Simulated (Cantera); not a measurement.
Predominance diagram of Fe at 1825 K against the partial pressures of O₂ and SO₂ (log10, bar). Standard-state values (1 bar) from the NASA 1993 polynomials, evaluated with Cantera. Candidates: Fe(l), FeO(l), FeS(l), Fe₂O₃(s), Fe₃O₄(s). Only these pure phases compete in this equilibrium. FeO, FeS: taken at fixed stoichiometry.

Question: Which phase is stable at these pairs, and which metal-bearing vapour leads over it? (-5.5, -7.4); (-3.5, -3.3); (-3, -5.7); (-6.5, 0); (-5.5, -4.9); (-0.5, -0.8); (-2, -6.5)

Answer: 
```tsv
log p(O₂)	log p(SO₂)	phase	chief vapour	log p (bar)
-5.5	-7.4	FeO(l)	Fe	-6.1
-3.5	-3.3	Fe₃O₄(s)	FeO	-6.7
-3	-5.7	Fe₃O₄(s)	FeO	-6.8
-6.5	0	FeS(l)	Fe	-6.0
-5.5	-4.9	FeO(l)	Fe	-6.1
-0.5	-0.8	Fe₃O₄(s)	FeO	-7.2
-2	-6.5	Fe₃O₄(s)	FeO	-7.0
```
